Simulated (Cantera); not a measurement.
## Equilibrium for roasting and sulfation: FeS₂ + O₂ + N₂

Charge: 1 mol FeS₂, 0.37 mol O₂, 6.5 mol N₂.

Method: chemical equilibrium by Gibbs-energy minimisation in Cantera with the NASA 1993 tables (ideal gas, pure condensed phases). Candidate condensed phases: Fe, FeO, FeS, FeSO₄, FeS₂, Fe₂O₃, Fe₂(SO₄)₃, Fe₃O₄, S; 19 gas species. FeS: taken at fixed stoichiometry. The numbers say what is thermodynamically allowed, not how fast it happens.

Stable condensed phases:

```
T in °C \ P in Pa
            1000    3000    8800   26000   77000  230000  680000 2000000
    900        A       A       A       A       A       A       A       A
    850        A       A       A       A       A       A       A       A
    800        A       A       A       A       A       A       A       A
    750        A       A       A       A       A       A       A       A
    700        A       A       A       A       A       A       B       B
    650        A       A       A       A       B       B       B       B
    600        A       A       B       B       B       B       C       C
    550        B       B       B       B       C       C       C       C
    500        B       C       C       C       C       C       C       C
    450        C       C       C       C       C       C       C       C
```

A: FeS; B: FeS + FeS₂; C: FeS₂ + Fe₃O₄.
